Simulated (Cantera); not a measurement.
An adiabatic, constant-pressure homogeneous reactor starts with CH4 : C2H6 : O2 : N2 : H2O = 1 : 0.3 : 3.47 : 13 : 0.36 (molar parts), at 1598 K and 0.987 atm. Integrator tolerance rtol = 1e-08.

Computed with Cantera and GRI-Mech 3.0 (53 species, 325 reactions).

Q: What does this change do: initial temperature 1598 to 1673 K?

A: 
| quantity | before | after |
|---|---|---|
| time of steepest temperature rise | 69.8 µs | 45.2 µs |
| temperature at 1.00 s | 2719 K | 2747 K |
| equilibrium temperature | 2719 K | 2747 K |
| x(CH4) at 1.00 s | <1e-12 (gas-phase equilibrium <1e-12) | <1e-12 (gas-phase equilibrium <1e-12) |
| x(C2H6) at 1.00 s | <1e-12 (gas-phase equilibrium <1e-12) | <1e-12 (gas-phase equilibrium <1e-12) |
| x(O2) at 1.00 s | 0.0317 (gas-phase equilibrium 0.0317) | 0.0324 (gas-phase equilibrium 0.0324) |
| x(HO2) at 1.00 s | 7.05e-6 (gas-phase equilibrium 7.05e-6) | 7.52e-6 (gas-phase equilibrium 7.52e-6) |
| x(H2O2) at 1.00 s | 2.81e-7 (gas-phase equilibrium 2.81e-7) | 2.93e-7 (gas-phase equilibrium 2.93e-7) |
| x(CH2O) at 1.00 s | 1.65e-10 (gas-phase equilibrium 1.65e-10) | 1.91e-10 (gas-phase equilibrium 1.91e-10) |
| x(NO2) at 1.00 s | 3.32e-6 (gas-phase equilibrium 3.32e-6) | 3.44e-6 (gas-phase equilibrium 3.44e-6) |

Q: What does this change do: initial temperature 1598 to 1375 K?

A: 
```csv
quantity,before,after
time of steepest temperature rise,69.8 µs,0.343 ms
temperature at 1.00 s,2719 K,2633 K
equilibrium temperature,2719 K,2633 K
x(CH4) at 1.00 s,<1e-12 (gas-phase equilibrium <1e-12),<1e-12 (gas-phase equilibrium <1e-12)
x(C2H6) at 1.00 s,<1e-12 (gas-phase equilibrium <1e-12),<1e-12 (gas-phase equilibrium <1e-12)
x(O2) at 1.00 s,0.0317 (gas-phase equilibrium 0.0317),0.0295 (gas-phase equilibrium 0.0295)
x(HO2) at 1.00 s,7.05e-6 (gas-phase equilibrium 7.05e-6),5.65e-6 (gas-phase equilibrium 5.65e-6)
x(H2O2) at 1.00 s,2.81e-7 (gas-phase equilibrium 2.81e-7),2.44e-7 (gas-phase equilibrium 2.44e-7)
x(CH2O) at 1.00 s,1.65e-10 (gas-phase equilibrium 1.65e-10),9.98e-11 (gas-phase equilibrium 9.98e-11)
x(NO2) at 1.00 s,3.32e-6 (gas-phase equilibrium 3.32e-6),2.94e-6 (gas-phase equilibrium 2.94e-6)
```
